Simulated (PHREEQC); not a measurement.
NaOH is added in steps, without added water, to 1 kg of water holding 0.003 mol KOH and 0.072 mol Fe(NO3)3, at 25 °C. O2 is buffered at 0.21 atm. No CO2 enters from the air. Only these solids could form: Goethite.

Base run: PHREEQC, ion-association model, phreeqc.dat. Each further column changes one thing. The table gives Fe in solution (mol/kgw).

```
NaOH added (mol)      base  database wateq4f.dat  Debye-Hückel limiting law  Davies equation for every ion  metal-ligand complexes left out
----------------  --------  --------------------  -------------------------  -----------------------------  -------------------------------
0                  0.00348               0.00348                     0.0168                            [?]                          0.00348
0.022              0.00257               0.00257                     0.0128                            [?]                          0.00257
0.044              0.00182               0.00182                    0.00934                        0.00259                          0.00182
0.055              0.00151               0.00151                    0.00784                        0.00215                          0.00151
0.077             0.000982              0.000982                    0.00529                        0.00141                         0.000982
0.099             0.000590              0.000590                    0.00329                       0.000851                         0.000590
0.121             0.000317              0.000317                    0.00183                       0.000458                         0.000317
0.143             0.000143              0.000143                   0.000847                       0.000206                         0.000143
0.165              4.73e-5               4.73e-5                   0.000286                        6.82e-5                          4.73e-5
0.176              2.22e-5               2.22e-5                        [?]                        3.17e-5                          2.22e-5
0.198              1.67e-6               1.67e-6                    9.39e-6                        2.28e-6                          1.67e-6
0.22              1.63e-11              1.65e-11                   1.72e-11                       1.72e-11                         1.63e-11
```

Problem. Complete the blanks.

Solution. 
- 0, Davies equation for every ion: 0.00487
- 0.022, Davies equation for every ion: 0.00363
- 0.176, Debye-Hückel limiting law: 0.000134

 phreeqc.dat and wateq4f.dat share most of their constants, so their agreement is no independent check.
